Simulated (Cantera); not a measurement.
## Formation from one mole of S₂

Standard-state values (1 bar) from the NASA 1993 polynomials, evaluated with Cantera. Values are per mole of reaction as written; species without (g) are pure solids or liquids, kept so even where they would boil at 1 bar.

C + S₂(g) → CS₂(g)

```csv
T (K),ΔH° (kJ),ΔS° (J/K),ΔG° (kJ),log10 K
350,-11.2,4.7,-12.9,1.92
450,-10.8,5.6,-13.4,1.55
550,-10.5,6.2,-14.0,1.33
650,-10.3,6.6,-14.6,1.17
750,-10.2,6.8,-15.3,1.06
850,-10.1,7.0,-16.0,0.98
950,-10.0,7.1,-16.7,0.92
1050,-9.9,7.1,-17.4,0.86
1150,-9.9,7.1,-18.1,0.82
1250,-9.9,7.1,-18.8,0.79
```

2 H₂(g) + S₂(g) → 2 H₂S(g)

```
T (K)  ΔH° (kJ)  ΔS° (J/K)  ΔG° (kJ)  log10 K
-----  --------  ---------  --------  -------
350      -170.5      -81.6    -142.0    21.19
450      -172.7      -87.0    -133.5    15.50
550      -174.6      -90.9    -124.6    11.83
650      -176.2      -93.6    -115.4     9.27
750      -177.6      -95.5    -105.9     7.38
850      -178.6      -96.8     -96.3     5.92
950      -179.5      -97.8     -86.6     4.76
1050     -180.1      -98.4     -76.8     3.82
1150     -180.5      -98.8     -66.9     3.04
1250     -180.9      -99.1     -57.0     2.38
```

3 Ni + S₂(g) → Ni₃S₂

| T (K) | ΔH° (kJ) | ΔS° (J/K) | ΔG° (kJ) | log10 K | condensed phases |
|---|---|---|---|---|---|
| 350 | -344.4 | -182.9 | -280.3 | 41.84 | Ni(s), Ni₃S₂(s) |
| 450 | -343.7 | -181.1 | -262.1 | 30.43 | Ni(s), Ni₃S₂(s) |
| 550 | -343.0 | -179.8 | -244.1 | 23.18 | Ni(s), Ni₃S₂(s) |
| 650 | -343.3 | -180.3 | -226.1 | 18.17 | Ni(s), Ni₃S₂(s) |
| 750 | -341.8 | -178.1 | -208.2 | 14.50 | Ni(s), Ni₃S₂(s) |
| 850 | -282.6 | -106.7 | -191.9 | 11.79 | Ni(s), Ni₃S₂(s) |
| 950 | -276.9 | -100.3 | -181.6 | 9.98 | Ni(s), Ni₃S₂(s) |
| 1050 | -271.3 | -94.7 | -171.9 | 8.55 | Ni(s), Ni₃S₂(s) |
| 1150 | -246.0 | -71.1 | -164.3 | 7.46 | Ni(s), Ni₃S₂(l) |
| 1250 | -240.7 | -66.6 | -157.4 | 6.58 | Ni(s), Ni₃S₂(l) |
